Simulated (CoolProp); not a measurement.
A single-stage vapour-compression cycle with R1234ze(Z): evaporating at 287.15 K (dew point), condensing at 356.15 K (bubble point), superheat 5 K, subcooling 0 K, compressor efficiency 0.65, no pressure losses. Each further row changes one setting.

Values from CoolProp's reference Helmholtz-energy equation of state, Akasaka 2019.

| case | cooling COP | pressure ratio | discharge temperature (K) | refrigerating effect (kJ/kg) | volumetric capacity (kJ/m³) |
|---|---|---|---|---|---|
| as stated | 1.88 | 7.73 | 379.7 | 123 | 730 |
| evaporating temperature 292.15 K | 2.12 | 6.43 | 377.5 | 127 | 893 |
| condensing temperature 351.15 K | 2.11 | 6.86 | 374.3 | 131 | 773 |
| subcooling 5 K | 1.99 | 7.73 | 379.7 | 131 | 773 |
| superheat 15 K | 1.92 | 7.73 | 390.1 | 132 | 750 |
| compressor efficiency 0.55 | 1.59 | 7.73 | 390.4 | 123 | 730 |
